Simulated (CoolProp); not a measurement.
A single-stage vapour-compression cycle with isopentane: evaporating at 291.15 K (dew point), condensing at 347.15 K (bubble point), superheat 10 K, subcooling 2 K, compressor efficiency 0.9, no pressure losses. Each further row changes one setting.

Model: reference Helmholtz-energy equation of state, Lemmon 2006, in CoolProp. It is a short technical equation, of lower accuracy than the large ones.

```csv
case,cooling COP,pressure ratio,discharge temperature (K),refrigerating effect (kJ/kg),volumetric capacity (kJ/m³)
as stated,3.63,5.54,347.2,238,505
evaporating temperature 296.15 K,4.17,4.62,347.2,246,618
condensing temperature 342.15 K,4.13,4.88,342.2,251,531
subcooling 7 K,3.83,5.54,347.2,251,531
superheat 20 K,3.74,5.54,354.9,256,522
compressor efficiency 0.8,3.23,5.54,349.2,238,505
```

The compression ends wet for: as stated; evaporating temperature 296.15 K; condensing temperature 342.15 K; subcooling 7 K.
